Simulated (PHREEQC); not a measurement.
PHREEQC input (ion-association model, phreeqc.dat):

```
SOLUTION 1
  temp 46
  units mol/kgw
  pH 7 charge
  B 0.11
END
```

Output (species under 1e-08 mol/kgw left out):

```
Initial solution 1.

-----------------------------Solution composition------------------------------

	Elements           Molality       Moles

	B                 1.100e-01   1.100e-01

----------------------------Description of solution----------------------------

                                       pH  =   5.021      Charge balance
                                       pe  =   4.000
    Specific Conductance (µS/cm,  46°C)  = 5
                        Density (g/cm³)  =   0.99214
                               Volume (L)  =   1.01477
                        Activity of water  =   0.998
                 Ionic strength (mol/kgw)  =   9.553e-06
                       Mass of water (kg)  =   1.000e+00
                 Total alkalinity (eq/kg)  =  -5.418e-20
                       Temperature (°C)  =  46.00
                  Electrical balance (eq)  =   5.418e-20
 Percent error, 100*(Cat-|An|)/(Cat+|An|)  =   0.00
                               Iterations  =   8
                                  Total H  = 1.113424e+02
                                  Total O  = 5.583622e+01

----------------------------Distribution of species----------------------------

                                               Log       Log       Log    mole V
   Species          Molality    Activity  Molality  Activity     Gamma  cm³/mol

   H+              9.553e-06   9.518e-06    -5.020    -5.021    -0.002      0.00
   H2O             5.551e+01   9.981e-01     1.744    -0.001     0.000     18.20
B             1.100e-01
   H3BO3           1.100e-01   1.100e-01    -0.959    -0.959     0.000     40.48
   H2BO3-          9.549e-06   9.513e-06    -5.020    -5.022    -0.002     (0)

------------------------------Saturation indices-------------------------------

  Phase               SI** log IAP   log K(319 K,   1 atm)

  H2(g)           -18.14    -21.28   -3.13  H2
  H2O(g)           -1.00     -0.00    1.00  H2O
  O2(g)           -40.48    -43.49   -3.01  O2

**For a gas, SI = log10(fugacity). Fugacity = pressure * phi / 1 atm.
  For ideal gases, phi = 1.
```

This is a speciation only: nothing precipitates in the calculation. Constants without temperature data keep their 25 °C values here. Rows of some solids may be left out of the saturation table. The pe isn't typed and stays at its default of 4, so the indices of metals, sulfur and redox gases mean little. The printed conductance leaves out ions that have no diffusion coefficient in the database. Solids whose constants lack an enthalpy keep their 25 °C log K in the table.
